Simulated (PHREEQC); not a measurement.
PHREEQC input (Pitzer model, pitzer.dat):

```
SOLUTION 1
  temp 25
  units mol/kgw
  pH 7 charge
  S(6) 0.01466
  Mn 0.00025
  Mg 0.00041
END
```

Output (species under 1e-08 mol/kgw left out):

```
Initial solution 1.

-----------------------------Solution composition------------------------------

	Elements           Molality       Moles

	Mg                4.100e-04   4.100e-04
	Mn                2.500e-04   2.500e-04
	S(6)              1.466e-02   1.466e-02

----------------------------Description of solution----------------------------

                                       pH  =   1.755      Charge balance
                                       pe  =   4.000
    Specific Conductance (µS/cm,  25°C)  = 7854
                        Density (g/cm³)  =   0.99811
                               Volume (L)  =   1.00335
                        Activity of water  =   0.999
                 Ionic strength (mol/kgw)  =   3.039e-02
                       Mass of water (kg)  =   1.000e+00
                 Total alkalinity (eq/kg)  =  -2.800e-02
                       Temperature (°C)  =  25.00
                  Electrical balance (eq)  =  -3.030e-13
 Percent error, 100*(Cat-|An|)/(Cat+|An|)  =  -0.00
                               Iterations  =  15
                         Gamma iterations  =   3
                      Osmotic coefficient  =   0.90875
                         Density of water  =   0.99704
                                  Total H  = 1.110404e+02
                                  Total O  = 5.556486e+01

----------------------------Distribution of species----------------------------

                                                    MacInnes  MacInnes
                                MacInnes       Log       Log       Log    mole V
   Species          Molality    Activity  Molality  Activity     Gamma  cm³/mol

   H+              2.088e-02   1.757e-02    -1.680    -1.755    -0.075      0.00
   H2O             5.551e+01   9.994e-01     1.744    -0.000     0.000     18.07
Mg            4.100e-04
   Mg+2            4.100e-04   1.823e-04    -3.387    -3.739    -0.352    -21.42
Mn            2.500e-04
   Mn+2            2.500e-04   1.038e-04    -3.602    -3.984    -0.382    -19.11
S(6)          1.466e-02
   SO4-2           7.536e-03   3.631e-03    -2.123    -2.440    -0.317     15.10
   HSO4-           7.124e-03   6.079e-03    -2.147    -2.216    -0.069     40.41

------------------------------Saturation indices-------------------------------

  Phase               SI** log IAP   log K(298 K,   1 atm)

  Brucite         -17.34    -28.22  -10.88  Mg(OH)2
  Epsomite         -4.33     -6.18   -1.85  MgSO4:7H2O
  H2O(g)           -1.50     -0.00    1.50  H2O
  Hexahydrite      -4.61     -6.18   -1.57  MgSO4:6H2O
  Kieserite        -5.91     -6.18   -0.27  MgSO4:H2O
  Leonhardite      -5.29     -6.18   -0.89  MgSO4:4H2O
  Pentahydrite     -4.90     -6.18   -1.28  MgSO4:5H2O

**For a gas, SI = log10(fugacity). Fugacity = pressure * phi / 1 atm.
  For ideal gases, phi = 1.
```

Precipitation was switched off in this run. Complexes and solids missing from the database can't appear. Rows of some solids may be left out of the saturation table. The pe isn't typed and stays at its default of 4, so the indices of metals, sulfur and redox gases mean little.
